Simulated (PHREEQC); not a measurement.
**Acid mine or pickling water**

A made-up water analysis in mmol/kgw, 25 °C, pH 2.97, pe 10.5:

| constituent | mmol/kgw |
|---|---|
| Na | 3.18 |
| K | 13.6 |
| Ca | 13.5 |
| Mg | 8.16 |
| Cl | 8.61 |
| S(6) | 29.3 |
| Br | 0.131 |
| Ba | 0.0084 |
| Si | 0.00846 |
| Pb | 0.42 |
| Li | 0.0109 |
| Fe(3) | 0.366 |

Valence states are taken as typed.

All values are PHREEQC results (ion-association model, phreeqc.dat), not measurements.

Q: Give the saturation index SI = log(IAP/K) of Anglesite (PbSO4), Chalcedony (SiO2), SiO2(a) (SiO2), Quartz (SiO2), Gypsum (CaSO4:2H2O), before anything precipitates. Which could form?

A: Anglesite +1.42; Chalcedony -1.51; SiO2(a) -2.35; Quartz -1.08; Gypsum +0.02. Supersaturated: Anglesite, Gypsum. (pH 2.97.)
